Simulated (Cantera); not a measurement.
Input: 1 mol SiC, 0.047 mol CO2, 290 mol N2, equilibrated at 1425 °C and 0.110 Pa.

Cantera equilibrium calculation (NASA polynomials, part measured and part estimated; ideal gas, pure solids and liquids). Candidate condensed phases: C, Si, SiC, SiO2, Si2N2O, Si3N4; 34 gas species. Kinetics and transport are ignored.

Base state: N2 0.996, Si 0.00339, CO 0.000322, SiC2 2.63e-5 (mole fractions); condensed: C(graphite).

Q: What changes in the equilibrium state with this change: temperature from 1425 °C to 1327 °C?

A: 
```tsv
species	before	after
N2	0.996	0.999
Si	0.00339	0.000932
CO	0.000322	0.000323
SiC2	2.63e-5	3.62e-6
C(graphite), mol	0.934	0.224
SiC(s), mol	0	0.726
```
